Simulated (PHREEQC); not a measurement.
Part of a PHREEQC output (ion-association model, phreeqc.dat) (species under 1e-09 mol/kgw left out):

```
Initial solution 1.

-----------------------------Solution composition------------------------------

	Elements           Molality       Moles

	Cl                1.220e-02   1.220e-02
	Mg                6.500e-04   6.500e-04
	Mn(2)             1.300e-01   1.300e-01
	S(6)              1.307e-01   1.307e-01

----------------------------Description of solution----------------------------

                                       pH  =   2.445      Charge balance
                                       pe  =   4.000
    Specific Conductance (µS/cm,  25°C)  = 12633
                        Density (g/cm³)  =   1.01770
                               Volume (L)  =   1.00241
                        Activity of water  =   0.996
                 Ionic strength (mol/kgw)  =   2.891e-01
                       Mass of water (kg)  =   1.000e+00
                 Total alkalinity (eq/kg)  =  -1.220e-02
                       Temperature (°C)  =  25.00
                           Pressure (atm)  = 50.00
                  Electrical balance (eq)  =   3.727e-13
 Percent error, 100*(Cat-|An|)/(Cat+|An|)  =   0.00
                               Iterations  =  16
                                  Total H  = 1.110246e+02
                                  Total O  = 5.602882e+01

----------------------------Distribution of species----------------------------

                                               Log       Log       Log    mole V
   Species          Molality    Activity  Molality  Activity     Gamma  cm³/mol

   H+              4.582e-03   3.593e-03    -2.339    -2.445    -0.106      0.00
   H2O             5.551e+01   9.963e-01     1.744    -0.002     0.000     18.03
Cl            1.220e-02
   Cl-             1.125e-02   7.751e-03    -1.949    -2.111    -0.162     18.56
   MnCl+           9.461e-04   6.771e-04    -3.024    -3.169    -0.145     -2.58
   MnCl2           1.864e-06   1.992e-06    -5.730    -5.701     0.029     85.89
   MnCl3-          6.698e-09   4.794e-09    -8.174    -8.319    -0.145     44.62
Mg            6.500e-04
   MgSO4           3.478e-04   3.717e-04    -3.459    -3.430     0.029      5.98
   Mg+2            3.022e-04   9.617e-05    -3.520    -4.017    -0.497    -20.40
Mn(2)         1.300e-01
   Mn+2            7.225e-02   2.126e-02    -1.141    -1.672    -0.531    -16.82
   MnSO4           5.681e-02   6.072e-02    -1.246    -1.217     0.029     22.71
   MnCl+           9.461e-04   6.771e-04    -3.024    -3.169    -0.145     -2.58
   MnCl2           1.864e-06   1.992e-06    -5.730    -5.701     0.029     85.89
   MnCl3-          6.698e-09   4.794e-09    -8.174    -8.319    -0.145     44.62
S(6)          1.307e-01
   SO4-2           6.588e-02   1.683e-02    -1.181    -1.774    -0.593     16.17
   MnSO4           5.681e-02   6.072e-02    -1.246    -1.217     0.029     22.71
   HSO4-           7.618e-03   5.598e-03    -2.118    -2.252    -0.134     40.61
   MgSO4           3.478e-04   3.717e-04    -3.459    -3.430     0.029      5.98

------------------------------Saturation indices-------------------------------

  Phase               SI** log IAP   log K(298 K,  50 atm)

  H2(g)           -12.94    -16.06   -3.13  H2
  H2O(g)           -1.49     -0.00    1.49  H2O
  Hausmannite     -38.48     22.53   61.01  Mn3O4
  Manganite       -15.67      9.66   25.32  MnOOH
  O2(g)           -57.38    -60.30   -2.92  O2
  Pyrochroite     -11.97      3.21   15.18  Mn(OH)2
  Pyrolusite      -25.25     16.10   41.35  MnO2:H2O

**For a gas, SI = log10(fugacity). Fugacity = pressure * phi / 1 atm.
  For ideal gases, phi = 1.
```

What share of the Cl does its main species hold, and what mean charge does dissolved Cl carry?

Cl- holds 92 % of the Cl; over all its species the charge per Cl is -0.84.

This is a speciation only: nothing precipitates in the calculation. Under pressure, the constants of complexes without a molar volume in the database are unreliable. Rows of some solids may be left out of the saturation table. The pe isn't typed and stays at its default of 4, so the indices of metals, sulfur and redox gases mean little. Solids without a molar volume get a wrong pressure term in the table.
